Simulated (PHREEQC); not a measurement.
PHREEQC input (ion-association model, phreeqc.dat):

```
SOLUTION 1
  temp 20
  units mmol/kgw
  pH 7 charge
  P 18
  Na 18
  F 0.445
  Si 0.034
END
```

Output (species under 1e-12 mol/kgw left out):

```
Initial solution 1.

-----------------------------Solution composition------------------------------

	Elements           Molality       Moles

	F                 4.450e-04   4.450e-04
	Na                1.800e-02   1.800e-02
	P                 1.800e-02   1.800e-02
	Si                3.400e-05   3.400e-05

----------------------------Description of solution----------------------------

                                       pH  =   3.911      Charge balance
                                       pe  =   4.000
    Specific Conductance (µS/cm,  20°C)  = 1243
                        Density (g/cm³)  =   0.99979
                               Volume (L)  =   1.00238
                        Activity of water  =   0.999
                 Ionic strength (mol/kgw)  =   1.815e-02
                       Mass of water (kg)  =   1.000e+00
                 Total alkalinity (eq/kg)  =  -4.450e-04
                       Temperature (°C)  =  20.00
                  Electrical balance (eq)  =   5.230e-14
 Percent error, 100*(Cat-|An|)/(Cat+|An|)  =   0.00
                               Iterations  =  10
                                  Total H  = 1.110490e+02
                                  Total O  = 5.557835e+01

----------------------------Distribution of species----------------------------

                                               Log       Log       Log    mole V
   Species          Molality    Activity  Molality  Activity     Gamma  cm³/mol

   H+              1.373e-04   1.227e-04    -3.862    -3.911    -0.049      0.00
   OH-             6.387e-11   5.576e-11   -10.195   -10.254    -0.059     -4.22
   H2O             5.551e+01   9.994e-01     1.744    -0.000     0.000     18.05
F             4.450e-04
   F-              3.854e-04   3.364e-04    -3.414    -3.473    -0.059     -1.29
   HF              5.639e-05   5.663e-05    -4.249    -4.247     0.002     12.26
   NaF             3.048e-06   3.061e-06    -5.516    -5.514     0.002      7.06
   HF2-            7.999e-08   7.010e-08    -7.097    -7.154    -0.057     21.90
   SiF6-2          4.546e-11   2.719e-11   -10.342   -10.566    -0.223     42.60
Na            1.800e-02
   Na+             1.800e-02   1.581e-02    -1.745    -1.801    -0.056     -1.61
   NaF             3.048e-06   3.061e-06    -5.516    -5.514     0.002      7.06
   NaHPO4-         2.687e-07   2.367e-07    -6.571    -6.626    -0.055     34.83
P             1.800e-02
   H2PO4-          1.772e-02   1.561e-02    -1.751    -1.806    -0.055     33.43
   H3PO4           2.644e-04   2.655e-04    -3.578    -3.576     0.002     47.12
   HPO4-2          1.284e-05   7.679e-06    -4.891    -5.115    -0.223      7.23
   NaHPO4-         2.687e-07   2.367e-07    -6.571    -6.626    -0.055     34.83
Si            3.400e-05
   H4SiO4          3.400e-05   3.414e-05    -4.469    -4.467     0.002     52.53
   SiF6-2          4.546e-11   2.719e-11   -10.342   -10.566    -0.223     42.60
   H3SiO4-         3.917e-11   3.428e-11   -10.407   -10.465    -0.058     27.93

------------------------------Saturation indices-------------------------------

  Phase               SI** log IAP   log K(293 K,   1 atm)

  Chalcedony       -0.86     -4.47   -3.61  SiO2
  H2(g)           -15.86    -18.95   -3.09  H2
  H2O(g)           -1.63     -0.00    1.63  H2O
  O2(g)           -53.27    -56.12   -2.85  O2
  Quartz           -0.41     -4.47   -4.06  SiO2
  SiO2(a)          -1.71     -4.47   -2.75  SiO2

**For a gas, SI = log10(fugacity). Fugacity = pressure * phi / 1 atm.
  For ideal gases, phi = 1.
```

No solid was allowed to form. SiF6-2 is the database's only silicon fluoride. Rows of some solids may be left out of the saturation table. The pe isn't typed and stays at its default of 4, so the indices of metals, sulfur and redox gases mean little.
